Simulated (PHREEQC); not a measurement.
Predominance of Cu at 25 °C: total Cu 3e-06 mol/kgw, in an inert sodium salt; pH is set by adding NaOH or an inert acid, and the ionic strength runs from 0.10 to 0.53 mol/kgw over the map. No CO2 enters from the air. The second axis is log10 of total C(4) in mol/kgw; Cu is present as Cu(2), under 0.21 atm of O2. Solids allowed: Tenorite, Malachite. Others were left out.  Each point names the form that holds most of the Cu.

The numbers come from PHREEQC with the ion-association model, wateq4f.dat.

```
log total C(4) | pH from 1 to 9 in steps of 0.5
    -1 | aaaaaaaaaeecccddd
  -1.5 | aaaaaaaaaaeccccdb
    -2 | aaaaaaaaaaacccbbb
  -2.5 | aaaaaaaaaaaacbbbb
    -3 | aaaaaaaaaaaaabbbb
  -3.5 | aaaaaaaaaaaaabbbb
    -4 | aaaaaaaaaaaaabbbb
  -4.5 | aaaaaaaaaaaaabbbb
    -5 | aaaaaaaaaaaaabbbb
  -5.5 | aaaaaaaaaaaabbbbb
    -6 | aaaaaaaaaaaabbbbb
  -6.5 | aaaaaaaaaaaabbbbb
    -7 | aaaaaaaaaaaabbbbb
```

Key: a = Cu+2, b = Tenorite (solid), c = CuCO3 (aq), d = Cu(CO3)2-2, e = CuHCO3+.

Phases and species missing from the database can't appear, and slow reactions may keep a real system off this map.
